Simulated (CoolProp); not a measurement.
CF3OCH3 (HFE-143m) at several states: fugacity coefficient from the reference equation and from simpler models built on Tc = 377.9 K, pc = 36.45 bar, ω = 0.289; each cubic takes its own stable root.

Computed with CoolProp (reference Helmholtz-energy equation of state, Akasaka 2012).

```tsv
T (K)	p (bar)	phase	reference
281.9	30.5	liquid	0.1129
274.2	6.54	liquid	0.3776
367.7	72	liquid	0.3317
```

Task: How far does each simpler model (Redlich-Kwong, Peng-Robinson) lie from the reference over these 3 states: mean and median of the absolute difference, and the worst?

Result: 
- Redlich-Kwong: mean 41.3 %, median 54.4 %, worst +58.2 % at 274.2 K and 6.54 bar
- Peng-Robinson: mean 2.2 %, median 2.1 %, worst +2.9 % at 367.7 K and 72 bar
